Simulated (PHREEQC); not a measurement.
Part of a PHREEQC output (ion-association model, phreeqc.dat) (species under 1e-09 mol/kgw left out):

```
Initial solution 1.

-----------------------------Solution composition------------------------------

	Elements           Molality       Moles

	Cl                3.100e-05   3.100e-05
	F                 1.714e-02   1.714e-02
	Si                2.800e-03   2.800e-03
	Tma               2.800e-06   2.800e-06

----------------------------Description of solution----------------------------

                                       pH  =   2.328      Charge balance
                                       pe  =   4.000
    Specific Conductance (µS/cm,  25°C)  = 1697
                        Density (g/cm³)  =   0.99733
                               Volume (L)  =   1.00313
                        Activity of water  =   1.000
                 Ionic strength (mol/kgw)  =   7.399e-03
                       Mass of water (kg)  =   1.000e+00
                 Total alkalinity (eq/kg)  =  -1.717e-02
                       Temperature (°C)  =  25.00
                  Electrical balance (eq)  =  -3.177e-11
 Percent error, 100*(Cat-|An|)/(Cat+|An|)  =  -0.00
                               Iterations  =   8
                                  Total H  = 1.110224e+02
                                  Total O  = 5.550819e+01

----------------------------Distribution of species----------------------------

                                               Log       Log       Log    mole V
   Species          Molality    Activity  Molality  Activity     Gamma  cm³/mol

   H+              5.090e-03   4.696e-03    -2.293    -2.328    -0.035      0.00
   H2O             5.551e+01   9.998e-01     1.744    -0.000     0.000     18.07
Cl            3.100e-05
   Cl-             3.100e-05   2.829e-05    -4.509    -4.548    -0.040     18.13
F             1.714e-02
   HF              2.851e-03   2.856e-03    -2.545    -2.544     0.001     12.50
   SiF6-2          2.306e-03   1.619e-03    -2.637    -2.791    -0.154     42.78
   F-              4.445e-04   4.054e-04    -3.352    -3.392    -0.040     -1.26
   HF2-            4.863e-06   4.442e-06    -5.313    -5.352    -0.039     22.11
Si            2.800e-03
   SiF6-2          2.306e-03   1.619e-03    -2.637    -2.791    -0.154     42.78
   H4SiO4          4.937e-04   4.945e-04    -3.307    -3.306     0.001     52.08
Tma           2.800e-06
   Tma+            2.800e-06   2.557e-06    -5.553    -5.592    -0.039     (0)

------------------------------Saturation indices-------------------------------

  Phase               SI** log IAP   log K(298 K,   1 atm)

  Chalcedony        0.25     -3.31   -3.55  SiO2
  H2(g)           -12.71    -15.81   -3.10  H2
  H2O(g)           -1.50     -0.00    1.50  H2O
  O2(g)           -57.87    -60.77   -2.89  O2
  Quartz            0.67     -3.31   -3.98  SiO2
  SiO2(a)          -0.59     -3.31   -2.71  SiO2

**For a gas, SI = log10(fugacity). Fugacity = pressure * phi / 1 atm.
  For ideal gases, phi = 1.
```

**Question.** What share of the Si does its main species hold, and what mean charge does dissolved Si carry?

**Answer.** SiF6-2 holds 82 % of the Si; over all its species the charge per Si is -1.65.

This is a speciation only: nothing precipitates in the calculation. Saturation is exceeded, for instance for Quartz (slow to form), Chalcedony (slow to form); the values hold only as long as no solid forms. Complexes and solids missing from the database can't appear. (CH3)4N+ isn't in the database: it is added as a free cation with an ion size of 4 Å. SiF6-2 is the database's only silicon fluoride. Rows of some solids may be left out of the saturation table. The pe isn't typed and stays at its default of 4, so the indices of metals, sulfur and redox gases mean little. The printed conductance leaves out ions that have no diffusion coefficient in the database.
